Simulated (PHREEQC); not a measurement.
Part of a PHREEQC output (ion-association model, phreeqc.dat) (species under 1e-09 mol/kgw left out):

```
Initial solution 1.

-----------------------------Solution composition------------------------------

	Elements           Molality       Moles

	Ca                6.000e-03   6.000e-03
	Cl                1.200e-02   1.200e-02
	Na                9.600e-04   9.600e-04
	P                 4.800e-04   4.800e-04

----------------------------Description of solution----------------------------

                                       pH  =   7.839      Charge balance
                                       pe  =   4.000
    Specific Conductance (µS/cm,  20°C)  = 1304
                        Density (g/cm³)  =   0.99882
                               Volume (L)  =   1.00191
                        Activity of water  =   1.000
                 Ionic strength (mol/kgw)  =   1.843e-02
                       Mass of water (kg)  =   1.000e+00
                 Total alkalinity (eq/kg)  =   4.800e-04
                       Temperature (°C)  =  20.00
                  Electrical balance (eq)  =   1.525e-17
 Percent error, 100*(Cat-|An|)/(Cat+|An|)  =   0.00
                               Iterations  =   9
                                  Total H  = 1.110129e+02
                                  Total O  = 5.550814e+01

----------------------------Distribution of species----------------------------

                                               Log       Log       Log    mole V
   Species          Molality    Activity  Molality  Activity     Gamma  cm³/mol

   OH-             5.411e-07   4.719e-07    -6.267    -6.326    -0.059     -4.22
   H+              1.624e-08   1.450e-08    -7.790    -7.839    -0.049      0.00
   H2O             5.551e+01   9.997e-01     1.744    -0.000     0.000     18.05
Ca            6.000e-03
   Ca+2            5.755e-03   3.455e-03    -2.240    -2.462    -0.222    -17.91
   CaHPO4          2.069e-04   2.078e-04    -3.684    -3.682     0.002     (0)
   CaPO4-          3.498e-05   3.080e-05    -4.456    -4.511    -0.055     (0)
   CaH2PO4+        2.639e-06   2.323e-06    -5.579    -5.634    -0.055     (0)
   CaOH+           4.514e-08   3.953e-08    -7.345    -7.403    -0.058     (0)
Cl            1.200e-02
   Cl-             1.200e-02   1.048e-02    -1.921    -1.980    -0.059     18.00
Na            9.600e-04
   Na+             9.598e-04   8.425e-04    -3.018    -3.074    -0.057     -1.61
   NaHPO4-         2.251e-07   1.981e-07    -6.648    -6.703    -0.055     34.85
P             4.800e-04
   CaHPO4          2.069e-04   2.078e-04    -3.684    -3.682     0.002     (0)
   HPO4-2          2.023e-04   1.206e-04    -3.694    -3.919    -0.225      7.23
   CaPO4-          3.498e-05   3.080e-05    -4.456    -4.511    -0.055     (0)
   H2PO4-          3.293e-05   2.899e-05    -4.482    -4.538    -0.055     33.43
   CaH2PO4+        2.639e-06   2.323e-06    -5.579    -5.634    -0.055     (0)
   NaHPO4-         2.251e-07   1.981e-07    -6.648    -6.703    -0.055     34.85
   PO4-3           1.134e-08   3.387e-09    -7.946    -8.470    -0.525    -21.98

------------------------------Saturation indices-------------------------------

  Phase               SI** log IAP   log K(293 K,   1 atm)

  H2(g)           -23.72    -26.81   -3.09  H2
  H2O(g)           -1.63     -0.00    1.63  H2O
  Halite           -6.62     -5.05    1.57  NaCl
  Hydroxyapatite   10.26      7.29   -2.97  Ca5(PO4)3OH
  O2(g)           -37.56    -40.41   -2.85  O2

**For a gas, SI = log10(fugacity). Fugacity = pressure * phi / 1 atm.
  For ideal gases, phi = 1.
```

**Question.** What share of the Ca does its main species hold, and what mean charge does dissolved Ca carry?

**Answer.** Ca+2 holds 96 % of the Ca; over all its species the charge per Ca is 1.91.

This is a speciation only: nothing precipitates in the calculation. The solution is supersaturated, for example in Hydroxyapatite, so a real one may precipitate; this is no full list. Rows of some solids may be left out of the saturation table. The pe isn't typed and stays at its default of 4, so the indices of metals, sulfur and redox gases mean little.
